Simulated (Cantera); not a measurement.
What does this Cantera script print?

```python
import numpy as np
import cantera as ct

gas_names = """
    NO O3 N N2O O
""".split()
cond_names = """
    Cr2N(s) CrN(s) Cr(cr) Cr(L) Cr2O3(s) Cr2O3(L)
""".split()


# ... load() reads the species with a 1 bar reference pressure and builds the phases ...
species = {s.name: s for s in load("nasa_gas.yaml", gas_names) + load("nasa_condensed.yaml", cond_names)}
# Each term lists the table entries of one substance; the one whose range holds T is used.
reactions = {
    '3 Cr2N + 3 NO(g) = O3(g) + 6 CrN':
        [(-3, ['Cr2N(s)']), (-3, ['NO']), (1, ['O3']), (6, ['CrN(s)'])],
    'CrN = Cr + N(g)':
        [(-1, ['CrN(s)']), (1, ['Cr(cr)', 'Cr(L)']), (1, ['N'])],
    'N2O(g) + Cr2O3 = 2 CrN + 4 O(g)':
        [(-1, ['N2O']), (-1, ['Cr2O3(s)', 'Cr2O3(L)']), (2, ['CrN(s)']), (4, ['O'])],
}


def pick(names, T):
    return next(species[n] for n in names if species[n].thermo.min_temp <= T <= species[n].thermo.max_temp)


results = []
for label, terms in reactions.items():
    print(label)
    print("     T/K   dH/kJ  dS/(J/K)   dG/kJ   log10 K")
    for T in [873, 1023, 1173, 1323, 1473, 1623, 1773]:
        used = [(nu, pick(names, T)) for nu, names in terms]
        dH = sum(nu * s.thermo.h(T) for nu, s in used) / 1e6
        dS = sum(nu * s.thermo.s(T) for nu, s in used) / 1e3
        dG = dH - T * dS / 1e3
        logK = -dG * 1e6 / (ct.gas_constant * T * np.log(10))
        results.append((label, T, dH, dS, dG, logK, [s.name for _, s in used]))
        print(f"{T:8g} {dH:8.1f} {dS:8.1f} {dG:8.1f} {logK:8.2f}")
```

It prints:

```
3 Cr2N + 3 NO(g) = O3(g) + 6 CrN
     T/K   dH/kJ  dS/(J/K)   dG/kJ   log10 K
     873   -446.5   -337.3   -152.0     9.10
    1023   -446.1   -336.8   -101.5     5.18
    1173   -446.8   -337.5    -50.9     2.27
    1323   -448.7   -339.0     -0.2     0.01
    1473   -451.6   -341.1     50.8    -1.80
    1623   -455.3   -343.4    102.1    -3.29
    1773   -459.7   -346.0    153.8    -4.53
CrN = Cr + N(g)
     T/K   dH/kJ  dS/(J/K)   dG/kJ   log10 K
     873    588.6    136.8    469.2   -28.07
    1023    588.5    136.7    448.7   -22.91
    1173    588.6    136.7    428.2   -19.07
    1323    588.9    137.0    407.7   -16.10
    1473    589.6    137.5    387.1   -13.73
    1623    590.5    138.1    366.4   -11.79
    1773    591.8    138.8    345.7   -10.18
N2O(g) + Cr2O3 = 2 CrN + 4 O(g)
     T/K   dH/kJ  dS/(J/K)   dG/kJ   log10 K
     873   1826.3    441.1   1441.2   -86.23
    1023   1827.5    442.4   1374.9   -70.20
    1173   1828.5    443.4   1308.5   -58.27
    1323   1829.4    444.1   1241.9   -49.03
    1473   1830.2    444.6   1175.3   -41.68
    1623   1830.8    445.0   1108.5   -35.68
    1773   1831.4    445.4   1041.8   -30.69
```

Standard-state values (1 bar) from the NASA 1993 polynomials, evaluated with Cantera. Condensed species are held in their standard states even where they would react or evaporate.
